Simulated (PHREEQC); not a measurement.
0.14 g of hydrous ferric oxide (600 m²/g; 0.2 weak and 0.005 strong sites per Fe, Dzombak-Morel constants, diffuse double layer) in 1 kg of water with 0.3 mol/kgw of an inert sodium salt and 0.00029 mol CdCl2, at 25 °C; the pH is set by adding NaOH or the inert anion's acid. Oxygen alone is held at its pressure in air (log pO2 = -0.68). The system is closed to CO2. No solid was allowed to form.

All values are PHREEQC results (ion-association model, wateq4f.dat), not measurements.

| pH | Cd sorbed (%) | surface charge σ (C/m²) | surface potential ψ (mV) |
|---|---|---|---|
| 3 | 0.0 | 0.368 | 125 |
| 3.5 | 0.0 | … | 125 |
| 4.5 | 0.0 | 0.318 | 118 |
| 5 | … | 0.269 | 110 |
| 5.5 | 1.2 | … | … |
| 6.5 | 4.3 | 0.110 | … |
| 7 | 11.4 | … | 53 |
| 7.5 | … | 0.066 | 46 |
| 8.5 | 54.8 | 0.060 | 43 |
| 9 | 60.5 | 0.057 | 41 |

Q: Fill in the missing entries.

A: 
- 3.5, surface charge σ (C/m²): 0.363
- 5, Cd sorbed (%): 0.2
- 5.5, surface charge σ (C/m²): 0.211
- 5.5, surface potential ψ (mV): 98
- 6.5, surface potential ψ (mV): 67
- 7, surface charge σ (C/m²): 0.078
- 7.5, Cd sorbed (%): 27.3

The oxide is taken as insoluble; below pH 4 it would dissolve.
